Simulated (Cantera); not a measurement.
Input (Python, Cantera):

```python
import numpy as np
import cantera as ct

gas = ct.Solution("gri30.yaml")
gas.TPX = 573, 101325, {'C2H4': 1, 'O2': 3.57, 'N2': 17.5}
flame = ct.FreeFlame(gas, width=0.04)
flame.set_refine_criteria(ratio=3, slope=0.08, curve=0.16)
flame.transport_model = "unity-Lewis-number"
flame.solve(loglevel=0, auto=True)
z, T = flame.grid, flame.T
thick = (T[-1] - T[0]) / np.gradient(T, z).max()
show = ['C2H4', 'O2', 'C2H6', 'H2', 'CH2CO', 'HCN']
print(f"laminar burning velocity  {flame.velocity[0] * 100:.3f} cm/s")
print(f"burnt temperature         {T[-1]:.1f} K")
print(f"thermal thickness         {thick * 1e3:.4f} mm")
print(f"grid points               {len(z)}")
z0 = z[flame.heat_release_rate.argmax()]
print(f"{'z/mm':>9s}{'T/K':>9s}{'u/(m/s)':>9s}" + "".join(f"{s:>11s}" for s in show))
rows = []
for k in (-3, -2, -1.5, -1, -0.5, -0.25, 0, 0.25, 0.5, 1, 2, 4, 8):
    zz = z0 + k * thick
    rows.append([k * thick, np.interp(zz, z, T), np.interp(zz, z, flame.velocity),
                 *(np.interp(zz, z, flame.X[gas.species_index(s)]) for s in show)])
    print(f"{rows[-1][0] * 1e3:9.3f}{rows[-1][1]:9.1f}{rows[-1][2]:9.3f}" + "".join(f"{x:11.3e}" for x in rows[-1][3:]))
```

It prints:

```
laminar burning velocity  106.255 cm/s
burnt temperature         2149.8 K
thermal thickness         0.3485 mm
grid points               139
     z/mm      T/K  u/(m/s)       C2H4         O2       C2H6         H2      CH2CO        HCN
   -1.045    573.2    1.063  4.530e-02  1.617e-01  2.005e-08  1.718e-06  3.400e-07  9.651e-11
   -0.697    574.6    1.066  4.524e-02  1.616e-01  1.906e-07  1.633e-05  3.231e-06  9.208e-10
   -0.523    579.4    1.075  4.504e-02  1.612e-01  7.681e-07  6.583e-05  1.302e-05  3.713e-09
   -0.348    609.0    1.130  4.376e-02  1.585e-01  4.345e-06  3.724e-04  7.370e-05  2.101e-08
   -0.174    840.9    1.572  3.351e-02  1.373e-01  3.343e-05  2.881e-03  5.740e-04  1.624e-07
   -0.087   1176.9    2.226  1.809e-02  1.053e-01  5.508e-05  6.896e-03  1.335e-03  3.990e-07
    0.000   1526.4    2.925  3.588e-03  6.945e-02  9.362e-06  9.711e-03  1.055e-03  7.613e-07
    0.087   1678.8    3.225  1.652e-04  5.074e-02  9.343e-08  6.923e-03  1.776e-04  6.526e-07
    0.174   1733.0    3.321  3.421e-06  4.418e-02  2.902e-10  5.688e-03  1.182e-05  2.607e-07
    0.348   1803.4    3.439  3.300e-09  3.917e-02  5.042e-14  5.755e-03  5.656e-08  3.050e-08
    0.697   1890.1    3.582  1.682e-14  3.551e-02  8.789e-20  5.112e-03  4.480e-12  5.009e-10
    1.394   1975.3    3.720  3.946e-22  3.284e-02  9.213e-28  3.712e-03  6.114e-18  1.605e-12
    2.788   2046.2    3.833  1.937e-27  3.046e-02  9.906e-30  2.407e-03  3.224e-20  7.334e-13
```

Model: GRI-Mech 3.0 (53 species, 325 reactions), integrated in Cantera. GRI-Mech 3.0 was tuned for natural gas; its chemistry of ethylene as a main component is partial and can be far from experiment. Unity Lewis numbers drop preferential diffusion, which matters most where H2 and H carry the flame. Burning velocities carry a grid error of a few per cent, more on coarse grids.
